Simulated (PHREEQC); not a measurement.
Dissolve 0.0032 mol/kgw BaCl2, 0.00039 mol/kgw Na2SO4 and 6.6e-06 mol/kgw H4SiO4 at 25 °C. Closed to the air; pH follows from the charge balance.

Model: ion-association model, phreeqc.dat, run in PHREEQC.

Problem. Give the saturation index SI = log(IAP/K) of Chalcedony (SiO2), Barite (BaSO4), Quartz (SiO2), SiO2(a) (SiO2), before anything precipitates. Which could form?

Solution. Chalcedony -1.63; Barite +3.34; Quartz -1.20; SiO2(a) -2.47. Supersaturated: Barite. (pH 6.98.)

A positive SI says that a solid can form, not how fast.
